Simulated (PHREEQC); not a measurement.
A solution holds 0.0044 mol/kgw CaSO4, 0.0038 mol/kgw NaF and 0.0002 mol/kgw NaCl, at 20 °C. Closed to the air; pH follows from the charge balance.

Equilibrium calculation in PHREEQC: ion-association model, phreeqc.dat.

**Question.** Give the saturation index SI = log(IAP/K) of Fluorite (CaF2), Gypsum (CaSO4:2H2O), before anything precipitates. Which could form?

**Answer.** Fluorite +3.04; Gypsum -0.75. Supersaturated: Fluorite. (pH 7.43.)
